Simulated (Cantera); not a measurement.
# Premixed flame

A freely propagating, adiabatic, planar premixed flame of 6.70 % C₂H₆, 19.6 % O₂, 73.7 % N₂, unburnt at 300 K and 11000 Pa; mixture-averaged transport, grid criteria slope 0.08 and curve 0.16, no radiation.

Detailed kinetics in Cantera: GRI-Mech 3.0 (53 species, 325 reactions). Burning velocities carry a grid error of a few per cent, more on coarse grids.

| z (mm) | T (K) | u (m/s) | x C₂H₆ | x O₂ | x HO₂ | x CH₃ | x O | x NO |
|---|---|---|---|---|---|---|---|---|
| -8.00 | 300 | 0.563 | 0.0670 | 0.196 | 1.07e-8 | <1e-8 | <1e-8 | <1e-8 |
| -5.33 | 301 | 0.565 | 0.0668 | 0.195 | 2.61e-7 | <1e-8 | <1e-8 | <1e-8 |
| -4.00 | 305 | 0.575 | 0.0666 | 0.194 | 2.00e-6 | 2.44e-8 | <1e-8 | <1e-8 |
| -2.67 | 368 | 0.702 | 0.0651 | 0.188 | 3.28e-5 | 1.65e-6 | 1.28e-8 | 1.47e-7 |
| -1.33 | 870 | 1.72 | 0.0468 | 0.146 | 0.000127 | 0.000648 | 1.69e-6 | 2.79e-6 |
| -0.666 | 1322 | 2.68 | 0.0202 | 0.100 | 0.000166 | 0.00446 | 4.66e-5 | 6.48e-6 |
| 0 | 1706 | 3.54 | 0.00145 | 0.0522 | 9.56e-5 | 0.00375 | 0.000599 | 1.27e-5 |
| 0.666 | 1864 | 3.88 | 7.85e-6 | 0.0243 | 8.57e-6 | 0.000410 | 0.00206 | 2.18e-5 |
| 1.33 | 1899 | 3.94 | <1e-8 | 0.0133 | 8.43e-7 | 2.54e-5 | 0.00293 | 2.88e-5 |
| 2.67 | 1917 | 3.96 | <1e-8 | 0.00800 | 3.76e-7 | 9.76e-8 | 0.00311 | 3.44e-5 |
| 5.33 | 1930 | 3.97 | <1e-8 | 0.00669 | 3.21e-7 | <1e-8 | 0.00295 | 3.70e-5 |
| 10.7 | 1947 | 4.00 | <1e-8 | 0.00615 | 2.95e-7 | <1e-8 | 0.00272 | 3.94e-5 |
| 21.3 | 1974 | 4.05 | <1e-8 | 0.00548 | 2.64e-7 | <1e-8 | 0.00235 | 4.37e-5 |
x: mole fraction of selected species; z is measured from the peak of heat release.

```yaml
laminar_burning_velocity: 56.2 cm/s
thermal_thickness: 2.67 mm
peak x(HO₂): 0.000169
peak x(CH₃): 0.00565
peak x(O): 0.00313
grid_points: 164
```
